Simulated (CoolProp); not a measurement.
CHF3 (R23) at 298.15 K and 8.82 MPa is throttled through a valve to 5.64 MPa with no heat exchange. Each further row changes one setting.

Model: reference Helmholtz-energy equation of state, Penoncello 2003, in CoolProp.

```tsv
case	temperature change (K)	final phase	final density (kg/m³)
as stated	-3.9	liquid	895
outlet pressure 1.69 MPa	-38.7	two-phase, vapour fraction 0.362	185
outlet pressure 7.33 MPa	-1.6	liquid	926
```
